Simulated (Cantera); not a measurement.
Input: 1 mol CH2F2, a varied amount of Si, at 41.0 mbar.

Equilibrium computed with Cantera from the NASA thermochemical tables; the gas is ideal and each condensed phase is pure. Candidate condensed phases: C, C6H6, C7H8, C8H18, Si, SiC; 113 gas species. The tables' values for SiF2, SiF3 are old estimates. Equilibrium is a limit: real reactors are often held back by kinetics, nucleation or transport.

### Question
What condenses at these points (T in °C, n(Si) in mol): (2800, 0.36); (1300, 0.088); (1600, 0.57); (2200, 0.57); (3100, 0.91); (2800, 0.088)?

### Answer
```csv
T (°C),n(Si) in mol,condensed phases,Si condensed (%)
2800,0.36,C,0.0
1300,0.088,C,0.0
1600,0.57,C + SiC,2.4
2200,0.57,C,0.0
3100,0.91,gas only,0.0
2800,0.088,C,0.0
```
